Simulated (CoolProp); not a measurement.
The fluid at 459.06 K and 18.4 MPa (liquid) is heated at constant pressure to 494.6 K. The same conditions are run with several fluids, on thermodynamics alone (safety and materials aside).

Computed with CoolProp (reference Helmholtz-energy equation of state of each fluid (octamethylcyclotetrasiloxane (D4): Thol 2015; diethyl ether: Thol 2014; toluene: Lemmon 2006; tetrahydrofuran: Fiedler 2023; R141b: Lemmon 2006)).

**Question.** Rank octamethylcyclotetrasiloxane (D4), diethyl ether, toluene, tetrahydrofuran, R141b by heat (kJ/kg), highest first.

**Answer.** diethyl ether (100), tetrahydrofuran (85.0), toluene (80.7), octamethylcyclotetrasiloxane (D4) (71.0), R141b (48.6)

| fluid | final phase | final density (kg/m³) |
|---|---|---|
| octamethylcyclotetrasiloxane (D4) | liquid | 787 |
| diethyl ether | supercritical | 505 |
| toluene | liquid | 699 |
| tetrahydrofuran | liquid | 680 |
| R141b | supercritical | 885 |
